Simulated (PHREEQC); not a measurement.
Dissolve 0.75 mol LiBr, 0.16 mol MgSO4 and 0.0019 mol H4SiO4 per kg of water at 20 °C. Closed to the air; pH follows from the charge balance.

The numbers come from PHREEQC with the Pitzer model, pitzer.dat.

Question: Give the saturation index SI = log(IAP/K) of SiO2(a) (SiO2), Epsomite (MgSO4:7H2O), Kieserite (MgSO4:H2O), Hexahydrite (MgSO4:6H2O), before anything precipitates. Which could form?

Answer: SiO2(a) +0.13; Epsomite -1.61; Kieserite -3.23; Hexahydrite -1.93. Supersaturated: SiO2(a). (pH 6.21.)

In brines, pH and single-ion activities rest on the MacInnes convention.

A positive SI says that a solid can form, not how fast.
